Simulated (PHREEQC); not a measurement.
1 kg of water holding 0.38 mol/kgw KCl, 0.41 mol/kgw MgCl2, 0.0093 mol/kgw NaCl and 0.044 mol/kgw H3BO3 is evaporated at 25 °C; the solids stay in contact with the brine. No CO2 enters from the air. Solids allowed: Bischofite, Brucite, Carnallite, Halite, Sylvite, Borax, Boric_acid,s, KB5O8:4H2O, K2B4O7:4H2O, NaBO2:4H2O, NaB5O8:5H2O, Teepleite, MgCl2_4H2O. Others were left out.

Computed with PHREEQC (Pitzer model, pitzer.dat).

```
water left (kg)  ionic strength  water activity  Carnallite (mol)  Sylvite (mol)  Boric_acid,s (mol)  Halite (mol)  Na in solution (mol/kgw)
---------------  --------------  --------------  ----------------  -------------  ------------------  ------------  ------------------------
1                          1.62           0.966                 0              0                   0             0                   0.00930
0.8219                     1.97           0.957                 0              0                   0             0                    0.0113
0.6755                     2.40           0.947                 0              0                   0             0                    0.0138
0.5552                     2.92           0.933                 0              0                   0             0                    0.0168
0.4563                     3.55           0.915                 0              0                   0             0                    0.0204
0.375                      4.32           0.892                 0              0                   0             0                    0.0248
0.3082                     5.25           0.861                 0              0                   0             0                    0.0302
0.2533                     6.39           0.820                 0              0                   0             0                    0.0367
0.2082                     7.78           0.767                 0              0                   0             0                    0.0447
0.1711                     8.89           0.721                 0         0.0971                   0             0                    0.0543
0.1407                     10.0           0.669                 0          0.209                   0             0                    0.0661
0.1156                     11.5           0.598                 0          0.286              0.0118             0                    0.0804
0.09317                    13.3           0.514            0.0171          0.314              0.0242             0                    0.0998
0.06188                    13.3           0.513             0.150          0.198              0.0308             0                     0.150
0.03618                    13.3           0.511             0.259          0.102              0.0362             0                     0.257
0.0152                     13.3           0.508             0.347         0.0247              0.0406       0.00244                     0.451
```

Sylvite from water left = 0.1711 kg (pH 3.00); Boric_acid,s from water left = 0.1156 kg (pH 2.26); Carnallite from water left = 0.09317 kg (pH 1.96); Halite from water left = 0.0152 kg (pH 1.94).
